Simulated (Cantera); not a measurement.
An isothermal, constant-pressure homogeneous reactor starts with 2.78 % C₂H₆, 1.25 % O₂, 96.0 % N₂, at 1498 K and 3750 Torr.

Computed with Cantera and GRI-Mech 3.0 (53 species, 325 reactions). GRI-Mech 3.0 stops at C3 and has no aromatics, soot or wall deposition, so with more carbon than oxygen in the feed, carbon stays in small species such as C2H2 where larger ones or solid carbon would form.

One state of this run: x C₂H₆ = 2.03e-6; x O₂ = <1e-12; x HCO = 3.41e-10; x OH = 1.79e-10; x CO = 0.0233; x NO = <1e-12; x CH₄ = 0.00574. x: mole fraction; the columns are a selection and need not sum to one.

Which value of t (s) does it belong to?
(A) 0.000360
(B) 100
(C) 16.7
(D) 0.00216

B, 100
